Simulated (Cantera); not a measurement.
An adiabatic, constant-pressure homogeneous reactor starts with C₂H₄ : O₂ : N₂ = 1 : 3 : 11.3 (molar parts), at 1525 K and 1.01 bar. Integrator tolerance rtol = 1e-08.

Model: GRI-Mech 3.0 (53 species, 325 reactions), integrated in Cantera. GRI-Mech 3.0 was tuned for natural gas; its chemistry of ethylene as a main component is partial and can be far from experiment.

Question: What does this change do: constant volume in place of constant pressure?

Answer: 
| quantity | before | after |
|---|---|---|
| time of steepest temperature rise | 31.2 µs | 28.8 µs |
| temperature at 0.400 s | 2820 K | 2996 K |
| equilibrium temperature | 2820 K | 2996 K |
| x(C₂H₄) at 0.400 s | <1e-12 (gas-phase equilibrium <1e-12) | <1e-12 (gas-phase equilibrium <1e-12) |
| x(O₂) at 0.400 s | 0.0252 (gas-phase equilibrium 0.0252) | 0.0267 (gas-phase equilibrium 0.0267) |
| x(NO) at 0.400 s | 0.0123 (gas-phase equilibrium 0.0123) | 0.0158 (gas-phase equilibrium 0.0158) |
| x(C₂H₆) at 0.400 s | <1e-12 (gas-phase equilibrium <1e-12) | <1e-12 (gas-phase equilibrium <1e-12) |
| x(C₂H₂) at 0.400 s | <1e-12 (gas-phase equilibrium <1e-12) | <1e-12 (gas-phase equilibrium <1e-12) |
| x(N₂O) at 0.400 s | 6.51e-7 (gas-phase equilibrium 6.51e-7) | 1.21e-6 (gas-phase equilibrium 1.21e-6) |
| x(NO₂) at 0.400 s | 2.84e-6 (gas-phase equilibrium 2.84e-6) | 4.76e-6 (gas-phase equilibrium 4.76e-6) |
